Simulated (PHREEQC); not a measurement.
# Ultrapure water in contact with air or piping: an equilibrium model

A made-up water analysis in mg/kgw, 82 °C, pH 6.59, pe -1.2: Na 0.00745; K 0.00496; Ca 0.0265; Mg 0.022; Cl 0.0194; S(6) as SO4 0.098; Alkalinity as HCO3 0.0601; Zn 0.00213; Si as SiO2 0.00014; Mn(2) 0.00525; Sr 0.00218.

Valence states are taken as typed.

The numbers come from PHREEQC with the ion-association model, phreeqc.dat.

Question: Give the saturation index SI = log(IAP/K) of Quartz (SiO2), Chalcedony (SiO2), before anything precipitates. Which could form?

Answer: Quartz -5.36; Chalcedony -5.64. All of them are undersaturated.

At this temperature some constants are extrapolated from 25 °C, and those without enthalpy data are left unchanged.
